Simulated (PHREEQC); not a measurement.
Part of a PHREEQC output (ion-association model, wateq4f.dat) (species under 1e-09 mol/kgw left out):

```
Initial solution 1.

-----------------------------Solution composition------------------------------

	Elements           Molality       Moles

	Cl                1.300e-03   1.300e-03
	Se(6)             4.200e-05   4.200e-05

----------------------------Description of solution----------------------------

                                       pH  =   2.877      Charge balance
                                       pe  =   4.000
                        Activity of water  =   1.000
                 Ionic strength (mol/kgw)  =   1.422e-03
                       Mass of water (kg)  =   1.000e+00
                 Total alkalinity (eq/kg)  =  -1.384e-03
                       Temperature (°C)  =  25.00
                  Electrical balance (eq)  =   1.063e-15
 Percent error, 100*(Cat-|An|)/(Cat+|An|)  =   0.00
                               Iterations  =   6
                                  Total H  = 1.110138e+02
                                  Total O  = 5.550638e+01

----------------------------Distribution of species----------------------------

                                               Log       Log       Log    mole V
   Species          Molality    Activity  Molality  Activity     Gamma  cm³/mol

   H+              1.382e-03   1.328e-03    -2.860    -2.877    -0.017      0.00
   H2O             5.551e+01   1.000e+00     1.744    -0.000     0.000     18.07
Cl            1.300e-03
   Cl-             1.300e-03   1.246e-03    -2.886    -2.904    -0.018     (0)
Se(6)         4.200e-05
   SeO4-2          3.987e-05   3.368e-05    -4.399    -4.473    -0.073     (0)
   HSeO4-          2.132e-06   2.044e-06    -5.671    -5.689    -0.018     (0)

------------------------------Saturation indices-------------------------------

  Phase               SI** log IAP   log K(298 K,   1 atm)

  H2(g)           -13.75    -16.90   -3.15  H2
  H2O(g)           -1.51     -0.00    1.51  H2O
  O2(g)           -55.68    -58.57   -2.89  O2

**For a gas, SI = log10(fugacity). Fugacity = pressure * phi / 1 atm.
  For ideal gases, phi = 1.
```

Task: What share of the Se does its main species hold, and what mean charge does dissolved Se carry?

Result: SeO4-2 holds 95 % of the Se; over all its species the charge per Se is -1.95.

No solid was allowed to form. Rows of some solids may be left out of the saturation table. The pe isn't typed and stays at its default of 4, so the indices of metals, sulfur and redox gases mean little.
